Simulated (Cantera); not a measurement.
Input: 1 mol Pb, 6.2 mol NH3, 18 mol CO, held at 1 atm.

Points: T (K) = 925, 1000, 1075, 1150, 1225, 1300, 1375, 1450.

Cantera's Mixture.equilibrate('TP', solver="vcs", rtol=1e-11, max_steps=5000) on the NASA tables stopped like this:

```
ERROR: FAILURE its = 5001!

*******************************************************************************
CanteraError thrown by MultiPhase::equilibrate:
VCS solver failed. Return code: -1
*******************************************************************************
```

Q: What got this run through?

A: Several could match; the one computed here: The failure is numerical, not chemical. The same input converged with solver="gibbs", rtol=1e-10, max_steps=50000, and the result passed a check of the equilibrium conditions:
```
log10 of partial pressures in bar; condensed amounts in mol
       T/K        CO        H2       CO2        N2       H2O       CH4        Pb       HCN       NH3     C(gr)     Pb(L)
       925    -0.575    -0.566    -0.672    -0.861    -0.968    -1.775    -5.573    -6.563    -4.281     6.838    0.9999
      1000    -0.363    -0.532    -0.971    -0.920    -1.298    -2.084    -4.791    -6.011    -4.493     3.841    0.9996
      1075    -0.269    -0.522    -1.404    -0.959    -1.689    -2.389    -4.120    -5.540    -4.699     1.575    0.9979
      1150    -0.237    -0.516    -1.878    -0.976    -2.083    -2.664    -3.538    -5.125    -4.875    0.5666    0.9915
      1225    -0.228    -0.514    -2.328    -0.982    -2.448    -2.909    -3.029    -4.758    -5.030    0.2085    0.9722
      1300    -0.225    -0.512    -2.736    -0.985    -2.778    -3.129    -2.581    -4.433    -5.168   0.08155    0.9214
      1375    -0.226    -0.513    -3.104    -0.988    -3.076    -3.329    -2.183    -4.145    -5.293   0.03269    0.8021
      1450    -0.229    -0.516    -3.437    -0.992    -3.348    -3.514    -1.827    -3.888    -5.411   0.01137    0.5465
```

The gas is ideal and each condensed phase is pure.
